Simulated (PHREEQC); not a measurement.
## Geothermal or formation water

Model water analysis in mmol/kgw, 45 °C, pH 7.11: Na 358; K 60.5; Ca 4.66; Mg 3.68; Cl 393; S(6) 20.7; Alkalinity (meq/kgw) 0.0213; Li 10.5; Sr 0.23; Ba 0.02; Si 0.204.

Valence states are taken as typed.

Computed with PHREEQC (Pitzer model, pitzer.dat).

Each row changes one thing in this solution. Precipitation was switched off in this run.

```json
[
 {"case": "as made", "HCO3- (mol/kgw)": "1.90e-5", "CO2 (mol/kgw)": "1.74e-6", "H3SiO4- (mol/kgw)": "1.38e-6", "MgOH+ (mol/kgw)": "9.07e-8", "CO3-2 (mol/kgw)": "7.26e-8", "HSO4- (mol/kgw)": "5.25e-8", "SI of Celestite (SrSO4)": "-0.14", "SI of Gypsum (CaSO4:2H2O)": "-0.98"},
 {"case": "Alkalinity from 0.0213 to 0.0106 mmol/kgw", "HCO3- (mol/kgw)": "8.38e-6", "CO2 (mol/kgw)": "7.69e-7", "H3SiO4- (mol/kgw)": "1.38e-6", "MgOH+ (mol/kgw)": "9.07e-8", "CO3-2 (mol/kgw)": "3.20e-8", "HSO4- (mol/kgw)": "5.25e-8", "SI of Celestite (SrSO4)": "-0.14", "SI of Gypsum (CaSO4:2H2O)": "-0.98"},
 {"case": "pH from 7.11 to 7.41 at the same alkalinity", "HCO3- (mol/kgw)": "1.65e-5", "CO2 (mol/kgw)": "7.59e-7", "H3SiO4- (mol/kgw)": "2.74e-6", "MgOH+ (mol/kgw)": "1.81e-7", "CO3-2 (mol/kgw)": "1.26e-7", "HSO4- (mol/kgw)": "2.63e-8", "SI of Celestite (SrSO4)": "-0.14", "SI of Gypsum (CaSO4:2H2O)": "-0.98"}
]
```

Some of these states are supersaturated (in Barite, for instance). Constants without temperature data keep their 25 °C values here.
